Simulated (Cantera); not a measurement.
A perfectly stirred reactor is fed with CH4 : O2 : N2 : H2O = 1 : 1.54 : 5.78 : 2.5 (molar parts), equivalence ratio 1.3, at 5.00 bar; it is adiabatic with a 525 K inlet, and is followed from long to short residence time, starting on the burning branch (τ in s: 0.075, 0.035, 0.016, 0.0076, 0.0036, 0.0017, 0.00078, 0.00036, 0.00017, 7.9e-05, 3.7e-05, 1.7e-05).

Model: GRI-Mech 3.0 (53 species, 325 reactions), integrated in Cantera.

One state of this run: T (K) = 1749; x CH4 = 0.00733; x O2 = 0.0105; x H2O = 0.357; x H2O2 = 6.72e-7; x CH2 = 1.36e-6; x O = 4.14e-6; x CH2CO = 0.000120. x: mole fraction; the columns are a selection and need not sum to one.

**Question.** Which value of τ (s) does it belong to?
A) 0.00017
B) 7.9e-5
C) 0.0076
D) 0.0017

**Answer.** D, 0.0017
